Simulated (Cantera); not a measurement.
Standard-state values (1 bar) from the NASA 1993 polynomials, evaluated with Cantera. Values are per mole of reaction as written; species without (g) are pure solids or liquids, kept so even where they would boil at 1 bar. The tables hold silica as quartz up to 1696 K and as liquid above; real silica melts near 1996 K as cristobalite.

### Question
Between 300 and 1998 K, where is each reaction favourable under standard conditions?
- 2 O3(g) + 6 SiH2(g) = 3 SiH4(g) + 3 SiO2

### Answer
- 2 O3(g) + 6 SiH2(g) = 3 SiH4(g) + 3 SiO2: ΔG° is -4090 kJ at 300 K and -2429 kJ at 1998 K; it stays negative (K > 1). ΔH° is -4313 kJ and ΔS° -943 J/K at 1998 K.
